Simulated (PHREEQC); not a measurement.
Part of a PHREEQC output (ion-association model, wateq4f.dat) (species under 1e-09 mol/kgw left out):

```
Initial solution 1.

-----------------------------Solution composition------------------------------

	Elements           Molality       Moles

	Ca                7.595e-03   7.595e-03
	Cl                6.327e-03   6.327e-03
	Cu(2)             2.017e-04   2.017e-04
	K                 1.017e-06   1.017e-06
	Mg                1.186e-03   1.186e-03
	Na                1.459e-03   1.459e-03
	Pb                1.769e-05   1.769e-05
	S(6)              7.599e-03   7.599e-03

----------------------------Description of solution----------------------------

                                       pH  =   2.780
                                       pe  =   9.600
                        Activity of water  =   1.000
                 Ionic strength (mol/kgw)  =   2.653e-02
                       Mass of water (kg)  =   1.000e+00
                 Total alkalinity (eq/kg)  =  -3.310e-03
                       Temperature (°C)  =  75.00
                  Electrical balance (eq)  =   1.247e-03
 Percent error, 100*(Cat-|An|)/(Cat+|An|)  =   3.89
                               Iterations  =   5
                                  Total H  = 1.110157e+02
                                  Total O  = 5.553661e+01

----------------------------Distribution of species----------------------------

                                               Log       Log       Log    mole V
   Species          Molality    Activity  Molality  Activity     Gamma  cm³/mol

   H+              1.912e-03   1.660e-03    -2.718    -2.780    -0.062      0.00
   H2O             5.551e+01   9.996e-01     1.744    -0.000     0.000     18.48
Ca            7.595e-03
   Ca+2            5.781e-03   3.005e-03    -2.238    -2.522    -0.284     (0)
   CaSO4           1.765e-03   1.775e-03    -2.753    -2.751     0.003     (0)
   CaHSO4+         4.885e-05   4.114e-05    -4.311    -4.386    -0.075     (0)
Cl            6.327e-03
   Cl-             6.312e-03   5.290e-03    -2.200    -2.277    -0.077     (0)
   CuCl+           1.082e-05   9.094e-06    -4.966    -5.041    -0.075     (0)
   PbCl+           3.326e-06   2.801e-06    -5.478    -5.553    -0.075     (0)
   CuCl2           4.080e-08   4.105e-08    -7.389    -7.387     0.003     (0)
   PbCl2           1.049e-08   1.055e-08    -7.979    -7.977     0.003     (0)
Cu(2)         2.017e-04
   Cu+2            1.484e-04   7.847e-05    -3.829    -4.105    -0.277     (0)
   CuSO4           4.248e-05   4.274e-05    -4.372    -4.369     0.003     (0)
   CuCl+           1.082e-05   9.094e-06    -4.966    -5.041    -0.075     (0)
   CuCl2           4.080e-08   4.105e-08    -7.389    -7.387     0.003     (0)
K             1.017e-06
   K+              9.880e-07   8.280e-07    -6.005    -6.082    -0.077     (0)
   KSO4-           2.870e-08   2.438e-08    -7.542    -7.613    -0.071     (0)
Mg            1.186e-03
   Mg+2            6.833e-04   3.610e-04    -3.165    -3.443    -0.277     (0)
   MgSO4           5.029e-04   5.060e-04    -3.298    -3.296     0.003     (0)
Na            1.459e-03
   Na+             1.440e-03   1.216e-03    -2.842    -2.915    -0.073     (0)
   NaSO4-          1.869e-05   1.588e-05    -4.728    -4.799    -0.071     (0)
Pb            1.769e-05
   Pb+2            9.143e-06   4.600e-06    -5.039    -5.337    -0.298     (0)
   PbSO4           5.103e-06   5.135e-06    -5.292    -5.289     0.003     (0)
   PbCl+           3.326e-06   2.801e-06    -5.478    -5.553    -0.075     (0)
   Pb(SO4)2-2      1.063e-07   5.349e-08    -6.973    -7.272    -0.298     (0)
   PbCl2           1.049e-08   1.055e-08    -7.979    -7.977     0.003     (0)
S(6)          7.599e-03
   SO4-2           3.867e-03   1.985e-03    -2.413    -2.702    -0.290     (0)
   CaSO4           1.765e-03   1.775e-03    -2.753    -2.751     0.003     (0)
   HSO4-           1.349e-03   1.139e-03    -2.870    -2.944    -0.074     (0)
   MgSO4           5.029e-04   5.060e-04    -3.298    -3.296     0.003     (0)
   CaHSO4+         4.885e-05   4.114e-05    -4.311    -4.386    -0.075     (0)
   CuSO4           4.248e-05   4.274e-05    -4.372    -4.369     0.003     (0)
   NaSO4-          1.869e-05   1.588e-05    -4.728    -4.799    -0.071     (0)
   PbSO4           5.103e-06   5.135e-06    -5.292    -5.289     0.003     (0)
   Pb(SO4)2-2      1.063e-07   5.349e-08    -6.973    -7.272    -0.298     (0)
   KSO4-           2.870e-08   2.438e-08    -7.542    -7.613    -0.071     (0)

------------------------------Saturation indices-------------------------------

  Phase               SI** log IAP   log K(348 K,   1 atm)

  Anglesite        -0.48     -8.04   -7.56  PbSO4
  Antlerite       -12.19     -3.90    8.29  Cu3(OH)4SO4
  Atacamite        -7.52     -2.15    5.37  Cu2(OH)3Cl
  Brochantite     -17.78     -2.44   15.34  Cu4(OH)6SO4
  Brucite         -11.87      2.12   13.99  Mg(OH)2
  Chalcanthite     -4.32     -6.81   -2.49  CuSO4:5H2O
  Cotunnite        -5.71     -9.89   -4.18  PbCl2
  Cu(OH)2          -5.58      1.45    7.03  Cu(OH)2
  CuOCuSO4        -13.14     -5.35    7.79  CuO:CuSO4
  CuSO4            -7.91     -6.81    1.10  CuSO4
  Epsomite         -4.30     -6.15   -1.84  MgSO4:7H2O
  Gypsum           -0.51     -5.22   -4.72  CaSO4:2H2O
  H2(g)           -24.76    -28.10   -3.34  H2
  H2O(g)           -0.40     -0.00    0.40  H2O
  Halite           -6.87     -5.19    1.68  NaCl
  Langite         -15.07     -2.44   12.62  Cu4(OH)6SO4:H2O
  Larnakite        -6.86     -7.82   -0.96  PbO:PbSO4
  Litharge        -10.77      0.22   11.00  PbO
  Massicot        -10.92      0.22   11.14  PbO
  Melanothallite  -11.09     -8.66    2.43  CuCl2
  Minium          -37.45     25.43   62.87  Pb3O4
  Mirabilite       -9.42     -8.53    0.88  Na2SO4:10H2O
  O2(g)           -19.27    -22.37   -3.10  O2
  Pb(OH)2          -6.45      0.22    6.68  Pb(OH)2
  Pb2O(OH)2       -25.75      0.45   26.20  PbO:Pb(OH)2
  Pb2O3           -35.83     25.21   61.04  Pb2O3
  Pb3O2SO4        -15.81     -7.59    8.22  PbSO4:2PbO
  Pb4(OH)6SO4     -28.47     -7.37   21.10  Pb4(OH)6SO4
  Pb4O3SO4        -25.78     -7.37   18.41  PbSO4:3PbO
  PbMetal         -28.85    -24.54    4.31  Pb
  PbO:0.3H2O      -12.76      0.22   12.98  PbO:0.33H2O
  Plattnerite     -16.87     24.98   41.85  PbO2
  Portlandite     -16.50      3.04   19.54  Ca(OH)2
  Tenorite         -4.56      1.45    6.02  CuO
  Thenardite       -8.29     -8.53   -0.24  Na2SO4

**For a gas, SI = log10(fugacity). Fugacity = pressure * phi / 1 atm.
  For ideal gases, phi = 1.
```

Problem. What share of the Ca does its main species hold, and what mean charge does dissolved Ca carry?

Solution. Ca+2 holds 76 % of the Ca; over all its species the charge per Ca is 1.53.

Precipitation was switched off in this run. Complexes and solids missing from the database can't appear. Away from 25 °C the constants follow the database's enthalpies or fits; those with neither stay at their 25 °C values. Rows of some solids may be left out of the saturation table. Solids whose constants lack an enthalpy keep their 25 °C log K in the table.
